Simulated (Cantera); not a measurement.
## Reactions in the system Cs-H-O

Standard-state values (1 bar) from the NASA 1993 polynomials, evaluated with Cantera. Values are per mole of reaction as written; species without (g) are pure solids or liquids, kept so even where they would boil at 1 bar.

6 CsOH ⇌ O3(g) + 6 Cs(g) + 3 H2O(g)

| T (K) | ΔH° (kJ) | ΔS° (J/K) | ΔG° (kJ) | log10 K | condensed phases |
|---|---|---|---|---|---|
| 300 | 2375.4 | 1265.8 | 1995.7 | -347.47 | CsOH(s) |
| 1100 | 2149.9 | 879.4 | 1182.6 | -56.16 | CsOH(l) |
| 1125 | 2145.4 | 875.3 | 1160.7 | -53.89 | CsOH(l) |
| 1150 | 2140.8 | 871.3 | 1138.8 | -51.73 | CsOH(l) |
| 1175 | 2136.3 | 867.4 | 1117.1 | -49.66 | CsOH(l) |
| 1200 | 2131.9 | 863.7 | 1095.5 | -47.68 | CsOH(l) |

3 CsOH ⇌ 3 H(g) + 3 Cs + O3(g)

```tsv
T (K)	ΔH° (kJ)	ΔS° (J/K)	ΔG° (kJ)	log10 K	condensed phases
300	2046.0	542.6	1883.2	-327.88	CsOH(s), Cs(s)
1100	1987.4	450.1	1492.3	-70.86	CsOH(l), Cs(l)
1125	1986.6	449.3	1481.1	-68.77	CsOH(l), Cs(l)
1150	1985.8	448.6	1469.8	-66.76	CsOH(l), Cs(l)
1175	1985.0	448.0	1458.6	-64.84	CsOH(l), Cs(l)
1200	1984.3	447.4	1447.4	-63.00	CsOH(l), Cs(l)
```

OH(g) + Cs ⇌ CsOH

```
T (K)  ΔH° (kJ)  ΔS° (J/K)  ΔG° (kJ)  log10 K  condensed phases
-----  --------  ---------  --------  -------  ----------------
300      -456.1     -170.2    -405.0    70.52    Cs(s), CsOH(s)
1100     -430.3     -129.9    -287.4    13.65    Cs(l), CsOH(l)
1125     -429.8     -129.4    -284.2    13.20    Cs(l), CsOH(l)
1150     -429.4     -129.0    -281.0    12.76    Cs(l), CsOH(l)
1175     -428.9     -128.6    -277.8    12.35    Cs(l), CsOH(l)
1200     -428.5     -128.3    -274.5    11.95    Cs(l), CsOH(l)
```
